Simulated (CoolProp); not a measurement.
The fluid at 298.15 K and 0.435 MPa flows at 4.1 m/s in a round tube of 10 mm bore and 1.5 µm roughness, fully developed (64/Re and Nu = 3.66 if laminar; Colebrook and Gnielinski if turbulent). The same conditions are run with several fluids, on thermodynamics alone (safety and materials aside).

Values from CoolProp's reference Helmholtz-energy equation of state of each fluid (propylene: Lemmon 2013; sulfur hexafluoride: Guder 2009; R410A: Lemmon 2003; CHF3 (R23): Penoncello 2003; R22: Kamei 1995). Blends and air are pseudo-pure fits.

Question: Rank propylene, sulfur hexafluoride, R410A, CHF3 (R23), R22 by Reynolds number, highest first.

Answer: sulfur hexafluoride (72300), R22 (48200), R410A (42700), propylene (37800), CHF3 (R23) (34900)

```tsv
fluid	Darcy friction factor	pressure drop (Pa/m)	heat-transfer coefficient (W/(m² K))	mass flow (kg/h)
propylene	0.0227	151	161	9.15
sulfur hexafluoride	0.0199	452	204	31.3
R410A	0.0221	252	143	15.7
CHF3 (R23)	0.0231	247	123	14.7
R22	0.0216	295	135	18.8
```

Transport values come from each fluid's own correlations; those of propylene, R22 are estimates that may be off by 10 % or more.
